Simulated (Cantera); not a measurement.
Input (Python, Cantera) and output of one run.

```python
import numpy as np
import cantera as ct

gas_names = """
    C CF CF2 CF3 CF4 CH CHF3 CH2 CH2F2 CH3 CH3F CH4 C2 C2F2 C2F4 C2H C2HF C2H2,acetylene C2H2,vinylidene
    C2H3,vinyl C2H4 C2H5 C2H6 C3 C3H3,propargyl C3H4,allene C3H4,propyne C3H4,cyclo- C3H5,allyl
    C3H6,propylene C3H6,cyclo- C3H7,n-propyl C3H7,i-propyl C3H8 C4 C4H2 C4H4,1,3-cyclo- C4H6,butadiene
    C4H6,2-butyne C4H6,cyclo- C4H8,1-butene C4H8,cis2-buten C4H8,tr2-butene C4H8,isobutene C4H8,cyclo-
    C4H9,n-butyl C4H9,i-butyl C4H9,s-butyl C4H9,t-butyl C4H10,isobutane C4H10,n-butane C5 C5H6,1,3cyclo-
    C5H8,cyclo- C5H10,1-pentene C5H10,cyclo- C5H11,pentyl C5H11,t-pentyl C5H12,n-pentane C5H12,i-pentane
    CH3C(CH3)2CH3 C6H2 C6H5,phenyl C6H6 C6H10,cyclo- C6H12,1-hexene C6H12,cyclo- C6H13,n-hexyl
    C7H7,benzyl C7H8 C7H14,1-heptene C7H15,n-heptyl C7H16,n-heptane C8H8,styrene C8H10,ethylbenz
    C8H16,1-octene C8H17,n-octyl C8H18,isooctane C8H18,n-octane C9H19,n-nonyl C10H8,naphthale
    C10H21,n-decyl C12H9,o-bipheny C12H10,bipheny F F2 H HF H2 H2F2 H3F3 H4F4 H5F5 H6F6 H7F7 Si SiC SiC2
    SiC4H12 SiF SiF2 SiF3 SiF4 SiH SiHF3 SiH2 SiH2F2 SiH3 SiH3F SiH4 Si2 Si2C Si3
""".split()
cond_names = """
    C(gr) C6H6(L) C7H8(L) C8H18(L),n-octa Si(cr) Si(L) SiC(b)
""".split()


def load(file, names, dense=False):
    # The tables refer to 1 bar. Condensed volumes are neglected.
    table = {s.name: s for s in ct.Species.list_from_file(file)}
    out = []
    for n in names:
        d = dict(table[n].input_data)
        d["thermo"] = dict(d["thermo"], **{"reference-pressure": 1e5})
        if dense:
            d["equation-of-state"] = {"model": "constant-volume", "density": "1e6 g/cm^3"}
        out.append(ct.Species.from_dict(d))
    return out


gas = ct.Solution(thermo="ideal-gas", species=load("nasa_gas.yaml", gas_names))
cond = {s.name: ct.Solution(thermo="fixed-stoichiometry", species=[s], name=s.name)
        for s in load("nasa_condensed.yaml", cond_names, dense=True)}
atoms = {
    'CH3F': {'C': 1, 'H': 3, 'F': 1},
    'Si': {'Si': 1},
}
top_T = {'C(gr)': 4500, 'SiC(b)': 3050}  # K; cautious upper limits of use, not melting points


def equilibrate(T, P, feed):
    n = {}
    for name, mol in feed.items():
        for a, k in atoms[name].items():
            n[a] = n.get(a, 0.0) + k * mol
    gas.TPX = T, P, n
    mass = sum(n.values()) * gas.mean_molecular_weight
    gas.equilibrate("TP")
    valid = [c for c in cond.values() if c.min_temp <= T <= top_T.get(c.name, c.max_temp)]
    mix = ct.Mixture([(gas, mass / gas.mean_molecular_weight)] + [(c, 0.0) for c in valid])
    mix.T, mix.P = T, P
    mix.equilibrate("TP", solver="vcs", rtol=1e-11, max_steps=5000)
    return mix


results = []
feed = {'CH3F': 1, 'Si': 0.008}  # mol
T = 1225  # K
P = 1200  # Pa
mix = equilibrate(T, P, feed)
results.append((T, P, feed, dict(zip(mix.species_names, mix.species_moles))))
x = sorted(zip(gas.X, gas.species_names), reverse=True)
print(f"T = {T:g} K  P = {P:g} Pa  gas = {mix.phase_moles(0):.4g} mol")
print("   x: " + "  ".join(f"{s} {v:.3e}" for v, s in x if v > 1e-06))
print("   condensed (mol): " + ("  ".join(f"{mix.phase(i).name} {mix.phase_moles(i):.4g}"
      for i in range(1, mix.n_phases) if mix.phase_moles(i) > 1e-12) or "none"))
```

Result:

```
T = 1225 K  P = 1200 Pa  gas = 1.992 mol
   x: H2 5.100e-01  HF 4.860e-01  SiF4 4.016e-03  CH4 4.098e-05  H 2.032e-06
   condensed (mol): C(gr) 0.9999
```

These are equilibrium values from Cantera (NASA tables, ideal gas, pure condensed phases), not measurements of a reactor.
